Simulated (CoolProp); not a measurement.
The fluid at 374.18 K and 0.975 MPa (liquid) is heated at constant pressure to 504.1 K. The same conditions are run with several fluids, on thermodynamics alone (safety and materials aside).

Computed with CoolProp (reference Helmholtz-energy equation of state of each fluid (acetone: Lemmon 2006; toluene: Lemmon 2006; benzene: Thol 2012; n-decane: Lemmon 2006; m-xylene: Zhou 2012)).

| fluid | heat (kJ/kg) | final phase | final density (kg/m³) |
|---|---|---|---|
| acetone | ? | gas | ? |
| toluene | 558 | gas | ? |
| benzene | ? | gas | 20.3 |
| n-decane | 360 | liquid | ? |
| m-xylene | ? | liquid | ? |

Task: What belongs in the gaps?

Result: 
- acetone, heat (kJ/kg): 671
- acetone, final density (kg/m³): 14.8
- toluene, final density (kg/m³): 25.9
- benzene, heat (kJ/kg): 571
- n-decane, final density (kg/m³): 549
- m-xylene, heat (kJ/kg): 289
- m-xylene, final density (kg/m³): 652
